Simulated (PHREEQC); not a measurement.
PHREEQC input (ion-association model, phreeqc.dat):

```
SOLUTION 1
  temp 25
  units mol/kgw
  pH 7 charge
  S(-2) 0.11
  N(-3) 0.11
  Cl 0.025
END
```

Output (species under 1e-10 mol/kgw left out):

```
Initial solution 1.

-----------------------------Solution composition------------------------------

	Elements           Molality       Moles

	Cl                2.500e-02   2.500e-02
	N(-3)             1.100e-01   1.100e-01
	S(-2)             1.100e-01   1.100e-01

----------------------------Description of solution----------------------------

                                       pH  =   7.319      Charge balance
                                       pe  =   4.000
    Specific Conductance (µS/cm,  25°C)  = 12822
                        Density (g/cm³)  =   0.99840
                               Volume (L)  =   1.00815
                        Activity of water  =   0.996
                 Ionic strength (mol/kgw)  =   1.091e-01
                       Mass of water (kg)  =   1.000e+00
                 Total alkalinity (eq/kg)  =   8.500e-02
                       Temperature (°C)  =  25.00
                  Electrical balance (eq)  =   1.662e-12
 Percent error, 100*(Cat-|An|)/(Cat+|An|)  =   0.00
                               Iterations  =   4
                                  Total H  = 1.115874e+02
                                  Total O  = 5.550622e+01

----------------------------Distribution of species----------------------------

                                               Log       Log       Log    mole V
   Species          Molality    Activity  Molality  Activity     Gamma  cm³/mol

   OH-             2.786e-07   2.103e-07    -6.555    -6.677    -0.122     -3.71
   H+              5.831e-08   4.792e-08    -7.234    -7.319    -0.085      0.00
   H2O             5.551e+01   9.958e-01     1.744    -0.002     0.000     18.07
Cl            2.500e-02
   Cl-             2.500e-02   1.901e-02    -1.602    -1.721    -0.119     18.35
N(-3)         1.100e-01
   NH4+            1.091e-01   8.039e-02    -0.962    -1.095    -0.133     18.18
   NH3             9.322e-04   9.560e-04    -3.030    -3.020     0.011     24.42
S(-2)         1.100e-01
   HS-             8.407e-02   6.347e-02    -1.075    -1.197    -0.122     20.88
   H2S             2.593e-02   2.659e-02    -1.586    -1.575     0.011     37.16
   S-2             4.373e-07   1.600e-07    -6.359    -6.796    -0.437     (0)

------------------------------Saturation indices-------------------------------

  Phase               SI** log IAP   log K(298 K,   1 atm)

  H2(g)           -22.69    -25.79   -3.10  H2
  H2O(g)           -1.50     -0.00    1.50  H2O
  H2S(g)           -0.52     -8.52   -7.99  H2S
  NH3(g)           -4.82     -3.02    1.80  NH3
  O2(g)           -37.91    -40.81   -2.89  O2
  Sulfur           16.18     21.06    4.88  S

**For a gas, SI = log10(fugacity). Fugacity = pressure * phi / 1 atm.
  For ideal gases, phi = 1.
```

No solid was allowed to form. Species that the database lacks are ignored. Rows of some solids may be left out of the saturation table. The pe isn't typed and stays at its default of 4, so the indices of metals, sulfur and redox gases mean little.
